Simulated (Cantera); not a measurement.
# Adiabatic ignition

An adiabatic, constant-pressure homogeneous reactor starts with C2H4 : O2 : N2 = 1 : 3.33 : 12.5 (molar parts), equivalence ratio 0.90, at 1700 K and 500000 Pa.

Model: GRI-Mech 3.0 (53 species, 325 reactions), integrated in Cantera. GRI-Mech 3.0 was tuned for natural gas; its chemistry of ethylene as a main component is partial and can be far from experiment.

| t (s) | T (K) | x C2H4 | x O2 | x NO2 | x H2O | x HCO | x C2H2 |
|---|---|---|---|---|---|---|---|
| 5.00e-6 | 2578 | <1e-12 | 0.0538 | 3.56e-8 | 0.0784 | 4.47e-7 | 9.20e-10 |
| 2.37e-5 | 2952 | <1e-12 | 0.0393 | 9.16e-7 | 0.0882 | 1.41e-7 | <1e-12 |
| 0.000112 | 2986 | <1e-12 | 0.0352 | 4.73e-6 | 0.0905 | 1.25e-7 | <1e-12 |
| 0.000531 | 2976 | <1e-12 | 0.0320 | 8.61e-6 | 0.0910 | 1.24e-7 | <1e-12 |
| 0.00252 | 2975 | <1e-12 | 0.0319 | 8.76e-6 | 0.0910 | 1.24e-7 | <1e-12 |
| 0.0119 | 2975 | <1e-12 | 0.0319 | 8.76e-6 | 0.0910 | 1.24e-7 | <1e-12 |
| 0.0565 | 2975 | <1e-12 | 0.0319 | 8.76e-6 | 0.0910 | 1.24e-7 | <1e-12 |
| 0.267 | 2975 | <1e-12 | 0.0319 | 8.76e-6 | 0.0910 | 1.24e-7 | <1e-12 |
| 1.27 | 2975 | <1e-12 | 0.0319 | 8.76e-6 | 0.0910 | 1.24e-7 | <1e-12 |
| 6.00 | 2975 | <1e-12 | 0.0319 | 8.76e-6 | 0.0910 | 1.24e-7 | <1e-12 |
x: mole fraction; the columns are a selection and need not sum to one.

```yaml
time_of_steepest_temperature_rise: 4.02 µs
temperature at 6.00 s: 2975 K
equilibrium_temperature: 2975 K
x(C2H4) at 6.00 s: <1e-12 (gas-phase equilibrium <1e-12)
x(O2) at 6.00 s: 0.0319 (gas-phase equilibrium 0.0319)
x(NO2) at 6.00 s: 8.76e-6 (gas-phase equilibrium 8.76e-6)
```
